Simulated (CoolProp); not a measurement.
The fluid at 426.51 K and 0.285 MPa flows at 0.21 m/s in a round tube of 4.6 mm bore and 1.5 µm roughness, fully developed (64/Re and Nu = 3.66 if laminar; Colebrook and Gnielinski if turbulent). The same conditions are run with several fluids, on thermodynamics alone (safety and materials aside).

Computed with CoolProp (reference Helmholtz-energy equation of state of each fluid (cyclopentane: Gedanitz 2015; sulfur hexafluoride: Guder 2009; ethane: Bücker 2006; isopentane: Lemmon 2006; propane: Lemmon 2009)).

```csv
fluid,Reynolds number,Darcy friction factor,pressure drop (Pa/m),heat-transfer coefficient (W/(m² K)),mass flow (kg/h)
cyclopentane,532,0.120,3.39,21.0,0.0738
sulfur hexafluoride,548,0.117,6.63,18.1,0.149
ethane,181,0.353,4.11,32.2,0.0306
isopentane,577,0.111,3.20,24.4,0.0758
propane,302,0.212,3.66,27.8,0.0452
```

Transport values come from each fluid's own correlations; those of cyclopentane, isopentane are estimates that may be off by 10 % or more.
